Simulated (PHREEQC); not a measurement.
PHREEQC input (ion-association model, phreeqc.dat):

```
SOLUTION 1
  temp 25
  pressure 500
  units mmol/kgw
  pH 7 charge
  S(6) 6.1
  Mn(2) 6.1
END
```

Output (species under 1e-12 mol/kgw left out):

```
Initial solution 1.

-----------------------------Solution composition------------------------------

	Elements           Molality       Moles

	Mn(2)             6.100e-03   6.100e-03
	S(6)              6.100e-03   6.100e-03

----------------------------Description of solution----------------------------

                                       pH  =   6.537      Charge balance
                                       pe  =   4.000
    Specific Conductance (µS/cm,  25°C)  = 1130
                        Density (g/cm³)  =   1.01966
                               Volume (L)  =   0.98162
                        Activity of water  =   1.000
                 Ionic strength (mol/kgw)  =   2.061e-02
                       Mass of water (kg)  =   1.000e+00
                 Total alkalinity (eq/kg)  =   1.453e-17
                       Temperature (°C)  =  25.00
                           Pressure (atm)  = 500.00
                  Electrical balance (eq)  =  -4.286e-13
 Percent error, 100*(Cat-|An|)/(Cat+|An|)  =  -0.00
                               Iterations  =   4
                                  Total H  = 1.110124e+02
                                  Total O  = 5.553062e+01

----------------------------Distribution of species----------------------------

                                               Log       Log       Log    mole V
   Species          Molality    Activity  Molality  Activity     Gamma  cm³/mol

   H+              3.260e-07   2.904e-07    -6.487    -6.537    -0.050      0.00
   OH-             6.044e-08   5.247e-08    -7.219    -7.280    -0.061     -2.38
   H2O             5.551e+01   9.998e-01     1.744    -0.000     0.000     17.68
Mn(2)         6.100e-03
   Mn+2            5.151e-03   3.082e-03    -2.288    -2.511    -0.223    -16.02
   MnSO4           9.484e-04   9.529e-04    -3.023    -3.021     0.002     24.03
   MnOH+           3.225e-07   2.823e-07    -6.491    -6.549    -0.058     (0)
S(6)          6.100e-03
   SO4-2           5.152e-03   3.017e-03    -2.288    -2.520    -0.232     13.02
   MnSO4           9.484e-04   9.529e-04    -3.023    -3.021     0.002     24.03
   HSO4-           5.697e-08   4.968e-08    -7.244    -7.304    -0.059     39.45

------------------------------Saturation indices-------------------------------

  Phase               SI** log IAP   log K(298 K, 500 atm)

  H2(g)           -21.12    -24.48   -3.35  H2
  H2O(g)           -1.35     -0.00    1.35  H2O
  Hausmannite      -8.07     52.76   60.83  Mn3O4
  Manganite        -4.07     21.10   25.17  MnOOH
  O2(g)           -40.73    -43.88   -3.16  O2
  Pyrochroite      -4.47     10.56   15.03  Mn(OH)2
  Pyrolusite       -9.42     31.64   41.05  MnO2:H2O

**For a gas, SI = log10(fugacity). Fugacity = pressure * phi / 1 atm.
  For ideal gases, phi = 1.
```

This is a speciation only: nothing precipitates in the calculation. Under pressure, the constants of complexes without a molar volume in the database are unreliable. Rows of some solids may be left out of the saturation table. The pe isn't typed and stays at its default of 4, so the indices of metals, sulfur and redox gases mean little. Solids without a molar volume get a wrong pressure term in the table.
